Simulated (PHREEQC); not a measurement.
Dissolve 8.9 mmol/kgw CuSO4, 1.3 mmol/kgw H3AsO4, 13 mmol/kgw NaH2PO4 and 0.18 mmol/kgw Na2SO4 at 20 °C. Closed to the air; pH follows from the charge balance.

Model: ion-association model, wateq4f.dat, run in PHREEQC.

Problem. Give the saturation index SI = log(IAP/K) of Cu(OH)2 (Cu(OH)2), Chalcanthite (CuSO4:5H2O), Antlerite (Cu3(OH)4SO4), Tenorite (CuO), Cu3(PO4)2:3H2O (Cu3(PO4)2:3H2O), before anything precipitates. Which could form?

Solution. Cu(OH)2 -4.54; Chalcanthite -2.30; Antlerite -4.66; Tenorite -3.52; Cu3(PO4)2:3H2O -1.94. All of them are undersaturated. (pH 3.38.)

H3PO4, which wateq4f.dat lacks, is added to it with the constant of phreeqc.dat. The database has no phosphate complexes of Cu. The database has no arsenate complexes of Cu.

A positive SI says that a solid can form, not how fast.
